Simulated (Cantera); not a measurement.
Input (Python, Cantera) and output of one run.

```python
import numpy as np
import cantera as ct

gas_names = """
    H HNO HNO2 HNO3 HO2 H2 H2O H2O2 N NH NH2 NH3 NH2OH NO NO2 NO3 N2 N2H2 N2H4 N2O O OH O2 O3 Ti TiO
    TiO2
""".split()
cond_names = """
    H2O(s) H2O(L) Ti(a) Ti(b) Ti(L) TiN(s) TiN(L) TiO(a) TiO(b) TiO(L) TiO2(ru) TiO2(L) Ti2O3(a)
    Ti2O3(b) Ti2O3(L) Ti3O5(a) Ti3O5(b) Ti3O5(L) Ti4O7(s) Ti4O7(L)
""".split()


def load(file, names, dense=False):
    # The tables refer to 1 bar. Condensed volumes are neglected.
    table = {s.name: s for s in ct.Species.list_from_file(file)}
    out = []
    for n in names:
        d = dict(table[n].input_data)
        d["thermo"] = dict(d["thermo"], **{"reference-pressure": 1e5})
        if dense:
            d["equation-of-state"] = {"model": "constant-volume", "density": "1e6 g/cm^3"}
        out.append(ct.Species.from_dict(d))
    return out


gas = ct.Solution(thermo="ideal-gas", species=load("nasa_gas.yaml", gas_names))
cond = {s.name: ct.Solution(thermo="fixed-stoichiometry", species=[s], name=s.name)
        for s in load("nasa_condensed.yaml", cond_names, dense=True)}
atoms = {
    'TiN': {'Ti': 1, 'N': 1},
    'H2O': {'H': 2, 'O': 1},
}
top_T = {}  # K; cautious upper limits of use, not melting points


def equilibrate(T, P, feed):
    n = {}
    for name, mol in feed.items():
        for a, k in atoms[name].items():
            n[a] = n.get(a, 0.0) + k * mol
    gas.TPX = T, P, n
    mass = sum(n.values()) * gas.mean_molecular_weight
    gas.equilibrate("TP")
    valid = [c for c in cond.values() if c.min_temp <= T <= top_T.get(c.name, c.max_temp)]
    mix = ct.Mixture([(gas, mass / gas.mean_molecular_weight)] + [(c, 0.0) for c in valid])
    mix.T, mix.P = T, P
    mix.equilibrate("TP", solver="vcs", rtol=1e-11, max_steps=5000)
    return mix


results = []
feed = {'TiN': 1, 'H2O': 0.44}  # mol
P = 1.7  # Pa
for T in [1223, 1323, 1423, 1523, 1623, 1723, 1823, 1923, 2023, 2123]:
    mix = equilibrate(T, P, feed)
    results.append((T, P, feed, dict(zip(mix.species_names, mix.species_moles))))

top = {s: max(r[3][s] / sum(r[3][g] for g in gas_names) for r in results) for s in gas_names}
cols = sorted((s for s in top if top[s] > 1e-06), key=lambda s: -top[s])[:7]
seen = [c for c in cond_names if any(r[3].get(c, 0) > 1e-12 for r in results)]
print("log10 of partial pressures in bar; condensed amounts in mol")
print(f"{'T/K':>10s}" + "".join(f"{s[:9]:>10s}" for s in cols + seen))
for T, P, feed, n in results:
    ng = sum(n[g] for g in gas_names)
    print(f"{T:10.4g}" + "".join(f"{np.log10(max(n[s] / ng * P / 1e5, 1e-99)):10.3f}" for s in cols)
          + "".join(f"{n.get(c, 0):10.4g}" for c in seen))
```

It prints:

```
log10 of partial pressures in bar; condensed amounts in mol
       T/K        H2        N2         H        Ti       TiO      TiO2       H2O    TiN(s)    TiO(b)    TiO(L)  Ti2O3(b)
      1223    -4.895    -5.372    -8.969   -19.402   -16.511   -17.458    -9.527    0.7067         0         0    0.1467
      1323    -4.895    -5.372    -8.247   -16.821   -14.402   -15.623    -9.445    0.7067         0         0    0.1467
      1423    -4.895    -5.372    -7.625   -14.606   -12.595   -14.055    -9.378    0.7067         0         0    0.1467
      1523    -4.897    -5.373    -7.085   -12.686   -11.032   -12.699    -9.323    0.7067         0         0    0.1467
      1623    -4.902    -5.375    -6.611   -11.006    -9.667   -11.518    -9.281    0.7067         0         0    0.1467
      1723    -4.965    -5.255    -6.222    -9.584    -8.492   -10.472    -9.271      0.56    0.4398         0         0
      1823    -4.993    -5.265    -5.860    -8.263    -7.560    -9.825    -9.403    0.5598    0.4389         0         0
      1923    -5.056    -5.289    -5.554    -7.074    -6.730    -9.260    -9.568    0.5564    0.4319         0         0
      2023    -5.236    -5.341    -5.339    -5.991    -5.987    -8.772    -9.858    0.5046         0    0.3838         0
      2123    -5.878    -5.415    -5.384    -5.365    -5.471    -8.290   -10.402         0         0         0         0
```

These are equilibrium values from Cantera (NASA tables, ideal gas, pure condensed phases), not measurements of a reactor. Mutual solubility and eutectic melting of coexisting phases are not modelled. TiN, TiO: taken at fixed stoichiometry. Condensed phases not in the tables: solid solutions among these carbides, nitrides and lower oxides.
